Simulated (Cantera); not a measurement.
Silicon etching in halogen gases: Si + Br2 + N2

A closed system holds: 1 mol Si, 4.8 mol Br2, 1.3 mol N2, equilibrated at 90.0 Pa.

Equilibrium computed with Cantera from the NASA thermochemical tables; the gas is ideal and each condensed phase is pure. Candidate condensed phases: Br2, Si, Si3N4; 13 gas species. The tables' values for SiBr3, SiBr are old estimates; treat these amounts as uncertain. Rates play no part.

```
T (K)   x Br    x Br2   x N2  x SiBr4   x SiBr2   x SiBr3    x SiBr
-----  -----  -------  -----  -------  --------  --------  --------
1048   0.205    0.390  0.229    0.176   5.46e-9   2.36e-6    <1e-12
1098   0.306    0.312  0.216    0.166   4.84e-8   8.06e-6    <1e-12
1148   0.417    0.226  0.202    0.155   3.92e-7   2.58e-5    <1e-12
1198   0.518    0.148  0.189    0.145   3.02e-6   7.98e-5    <1e-12
1248   0.595   0.0882  0.179    0.137   2.25e-5  0.000241  1.42e-12
1298   0.645   0.0497  0.173    0.132  0.000159  0.000707  4.11e-11
1348   0.674   0.0276  0.168    0.127   0.00103   0.00196   1.01e-9
1398   0.694   0.0155  0.164    0.116   0.00568   0.00489   1.97e-8
1448   0.713  0.00908  0.157   0.0883    0.0229   0.00944   2.55e-7
1498   0.737  0.00559  0.145   0.0453    0.0551    0.0115   1.81e-6
1548   0.754  0.00349  0.137   0.0155    0.0810   0.00883   7.41e-6
1598   0.762  0.00219  0.133  0.00443    0.0928   0.00546   2.24e-5
1648   0.765  0.00140  0.132  0.00125    0.0972   0.00319   5.86e-5
```
x: gas mole fraction; nothing condenses.

From 1048 K to 1648 K nothing is condensed. The main Si-bearing gas is SiBr4 at 1048 K and SiBr2 at 1648 K.
